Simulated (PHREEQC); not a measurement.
PHREEQC input (ion-association model, phreeqc.dat):

```
SOLUTION 1
  temp 25
  units mol/kgw
  pH 7 charge
  S(6) 0.022
  Mn(2) 0.013
  Cl 0.099
  Ca 0.025
  Na 0.049
END
```

Output (species under 1e-10 mol/kgw left out):

```
Initial solution 1.

-----------------------------Solution composition------------------------------

	Elements           Molality       Moles

	Ca                2.500e-02   2.500e-02
	Cl                9.900e-02   9.900e-02
	Mn(2)             1.300e-02   1.300e-02
	Na                4.900e-02   4.900e-02
	S(6)              2.200e-02   2.200e-02

----------------------------Description of solution----------------------------

                                       pH  =   1.976      Charge balance
                                       pe  =   4.000
    Specific Conductance (µS/cm,  25°C)  = 15097
                        Density (g/cm³)  =   1.00385
                               Volume (L)  =   1.00462
                        Activity of water  =   0.996
                 Ionic strength (mol/kgw)  =   1.648e-01
                       Mass of water (kg)  =   1.000e+00
                 Total alkalinity (eq/kg)  =  -1.800e-02
                       Temperature (°C)  =  25.00
                  Electrical balance (eq)  =   1.110e-11
 Percent error, 100*(Cat-|An|)/(Cat+|An|)  =   0.00
                               Iterations  =   9
                                  Total H  = 1.110304e+02
                                  Total O  = 5.559422e+01

----------------------------Distribution of species----------------------------

                                               Log       Log       Log    mole V
   Species          Molality    Activity  Molality  Activity     Gamma  cm³/mol

   H+              1.314e-02   1.058e-02    -1.881    -1.976    -0.094      0.00
   H2O             5.551e+01   9.964e-01     1.744    -0.002     0.000     18.07
Ca            2.500e-02
   Ca+2            2.067e-02   7.010e-03    -1.685    -2.154    -0.470    -17.28
   CaSO4           3.949e-03   4.102e-03    -2.403    -2.387     0.016      7.50
   CaHSO4+         3.778e-04   2.852e-04    -3.423    -3.545    -0.122     (0)
Cl            9.900e-02
   Cl-             9.763e-02   7.126e-02    -1.010    -1.147    -0.137     18.42
   MnCl+           1.307e-03   9.820e-04    -2.884    -3.008    -0.124     -2.89
   MnCl2           2.941e-05   3.055e-05    -4.531    -4.515     0.016     85.89
   MnCl3-          7.982e-07   5.996e-07    -6.098    -6.222    -0.124     44.11
Mn(2)         1.300e-02
   Mn+2            9.757e-03   3.382e-03    -2.011    -2.471    -0.460    -17.72
   MnSO4           1.906e-03   1.979e-03    -2.720    -2.703     0.016     22.54
   MnCl+           1.307e-03   9.820e-04    -2.884    -3.008    -0.124     -2.89
   MnCl2           2.941e-05   3.055e-05    -4.531    -4.515     0.016     85.89
   MnCl3-          7.982e-07   5.996e-07    -6.098    -6.222    -0.124     44.11
Na            4.900e-02
   Na+             4.821e-02   3.652e-02    -1.317    -1.437    -0.121     -0.98
   NaSO4-          7.946e-04   6.023e-04    -3.100    -3.220    -0.120     17.16
S(6)          2.200e-02
   SO4-2           1.049e-02   3.291e-03    -1.979    -2.483    -0.503     15.93
   HSO4-           4.483e-03   3.385e-03    -2.348    -2.470    -0.122     40.62
   CaSO4           3.949e-03   4.102e-03    -2.403    -2.387     0.016      7.50
   MnSO4           1.906e-03   1.979e-03    -2.720    -2.703     0.016     22.54
   NaSO4-          7.946e-04   6.023e-04    -3.100    -3.220    -0.120     17.16
   CaHSO4+         3.778e-04   2.852e-04    -3.423    -3.545    -0.122     (0)

------------------------------Saturation indices-------------------------------

  Phase               SI** log IAP   log K(298 K,   1 atm)

  Gypsum           -0.06     -4.64   -4.58  CaSO4:2H2O
  H2(g)           -12.00    -15.10   -3.10  H2
  H2O(g)           -1.50     -0.00    1.50  H2O
  Halite           -4.15     -2.58    1.57  NaCl
  Hausmannite     -44.64     16.39   61.03  Mn3O4
  Manganite       -17.89      7.45   25.34  MnOOH
  O2(g)           -59.29    -62.18   -2.89  O2
  Pyrochroite     -13.72      1.48   15.20  Mn(OH)2
  Pyrolusite      -27.95     13.43   41.38  MnO2:H2O

**For a gas, SI = log10(fugacity). Fugacity = pressure * phi / 1 atm.
  For ideal gases, phi = 1.
```

No solid was allowed to form. Rows of some solids may be left out of the saturation table. The pe isn't typed and stays at its default of 4, so the indices of metals, sulfur and redox gases mean little.
